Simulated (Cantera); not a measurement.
Mixture: C₂H₄ : O₂ : N₂ = 1 : 4.92 : 18.5 (molar parts), equivalence ratio 0.61, at 0.987 atm, adiabatic and at constant pressure. Ignition delay is the time to a rise of 400 K.

Detailed kinetics in Cantera: GRI-Mech 3.0 (53 species, 325 reactions). GRI-Mech 3.0 was tuned for natural gas; its chemistry of ethylene as a main component is partial and can be far from experiment.

Question: What does this change do: constant volume in place of constant pressure?

Answer: 
```csv
quantity,before,after
delay at 1125 K,2.39 ms,2.35 ms
delay at 1275 K,0.143 ms,0.136 ms
delay at 1425 K,54.4 µs,50.9 µs
delay at 1575 K,29.2 µs,27.1 µs
delay at 1725 K,18.1 µs,16.7 µs
apparent activation energy between 1575 and 1725 K,72 kJ/mol,73 kJ/mol
```

Question: What does this change do: 2.2 parts CO2 added?

Answer: 
```json
[
 {"quantity": "delay at 1125 K", "before": "2.39 ms", "after": "2.81 ms"},
 {"quantity": "delay at 1275 K", "before": "0.143 ms", "after": "0.156 ms"},
 {"quantity": "delay at 1425 K", "before": "54.4 µs", "after": "58.7 µs"},
 {"quantity": "delay at 1575 K", "before": "29.2 µs", "after": "31.6 µs"},
 {"quantity": "delay at 1725 K", "before": "18.1 µs", "after": "19.7 µs"},
 {"quantity": "apparent activation energy between 1575 and 1725 K", "before": "72 kJ/mol", "after": "71 kJ/mol"}
]
```
Where the delays flatten at high temperature, the 400 K rule measures the pace of heat release, not the induction time.
